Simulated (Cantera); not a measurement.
Feed: 1 mol SiC, 0.05 mol N₂O, a varied amount of N₂, held at 0.0100 bar.

Cantera equilibrium calculation (NASA polynomials, part measured and part estimated; ideal gas, pure solids and liquids). Candidate condensed phases: C, Si, SiC, SiO₂, Si₂N₂O, Si₃N₄; 34 gas species. Mutual solubility and eutectic melting of coexisting phases are not modelled. Rates play no part.

Stable condensed phases, one row left out:

```
T in K \ n(N₂) in mol
         110 140 190 250 340 450 600
   2198    A   A   A   B   B   B   B
   2048    A   A   A   A   A   A   A
   1973    C   C   C   C   A   A   A
   1898    C   C   C   C   C   C   C
   1823    C   C   C   C   C   C   C
   1748    C   C   C   C   C   C   C
   1673    C   C   C   C   C   C   C
   1598    D   D   D   D   D   D   D
   1523    D   D   D   D   D   D   D
```

A: C + SiC; B: C; C: SiC; D: SiC + Si₃N₄.

Problem. Give the row for 2123 K.

Solution. 110: C + SiC; 140: C + SiC; 190: C + SiC; 250: C + SiC; 340: C + SiC; 450: C + SiC; 600: C.
